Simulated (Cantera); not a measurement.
A perfectly stirred reactor is fed with C₂H₆ : O₂ : N₂ : H₂ = 1 : 2.92 : 11 : 0.052 (molar parts), equivalence ratio 1.2, at 320000 Pa; it is adiabatic with a 575 K inlet, and is followed from long to short residence time, starting on the burning branch (τ in s: 0.091, 0.042, 0.019, 0.009, 0.0042, 0.0019, 0.00089, 0.00041, 0.00019, 8.8e-05, 4.1e-05, 1.9e-05).

Cantera simulation using GRI-Mech 3.0 (53 species, 325 reactions); the numbers are that mechanism's predictions, not measurements.

**Question.** Predict: blow-out, bracketed by the residence times tried; x(C₂H₆) at τ = 91.0 ms; x(O₂) at τ = 91.0 ms; x(HO₂) at τ = 91.0 ms; x(CH₂CO) at τ = 91.0 ms; x(C₂H₂) at τ = 91.0 ms; x(C₂H₆) at τ = 0.890 ms; x(O₂) at τ = 0.890 ms; x(HO₂) at τ = 0.890 ms; x(CH₂CO) at τ = 0.890 ms; x(C₂H₂) at τ = 0.890 ms.

**Answer.** 
```json
{
  "blow_out_bracketed_by_the_residence_times_tried": "burning at 41.0 µs, out at 19.0 µs",
  "x(C₂H₆) at τ = 91.0 ms": "8.45e-8",
  "x(O₂) at τ = 91.0 ms": "0.000248",
  "x(HO₂) at τ = 91.0 ms": "1.22e-7",
  "x(CH₂CO) at τ = 91.0 ms": "4.37e-8",
  "x(C₂H₂) at τ = 91.0 ms": "1.64e-6",
  "x(C₂H₆) at τ = 0.890 ms": "6.03e-6",
  "x(O₂) at τ = 0.890 ms": "0.00252",
  "x(HO₂) at τ = 0.890 ms": "1.64e-6",
  "x(CH₂CO) at τ = 0.890 ms": "2.05e-6",
  "x(C₂H₂) at τ = 0.890 ms": "2.62e-5"
}
```
